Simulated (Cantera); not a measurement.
An isothermal, constant-pressure homogeneous reactor starts with CH2O : O2 : N2 = 0.0056 : 0.0025 : 1 (molar parts), equivalence ratio 2.2, at 1100 K and 2.20 bar. Integrator tolerance rtol = 1e-08.

Detailed kinetics in Cantera: GRI-Mech 3.0 (53 species, 325 reactions).

Problem. What does this change do: N2 1 to 0.27 parts?

Solution. 
```tsv
quantity	before	after
x(CH2O) at 20.0 s	1.01e-11 (gas-phase equilibrium 1.07e-11)	1.22e-10 (gas-phase equilibrium 1.38e-10)
x(O2) at 20.0 s	<1e-12 (gas-phase equilibrium <1e-12)	1.00e-11 (gas-phase equilibrium <1e-12)
x(NO) at 20.0 s	3.73e-9 (gas-phase equilibrium <1e-12)	4.85e-9 (gas-phase equilibrium <1e-12)
x(CH3) at 20.0 s	2.75e-12 (gas-phase equilibrium <1e-12)	2.80e-12 (gas-phase equilibrium <1e-12)
x(H2O2) at 20.0 s	<1e-12 (gas-phase equilibrium <1e-12)	<1e-12 (gas-phase equilibrium <1e-12)
x(H2) at 20.0 s	0.00225 (gas-phase equilibrium 0.00306)	0.00717 (gas-phase equilibrium 0.0110)
```
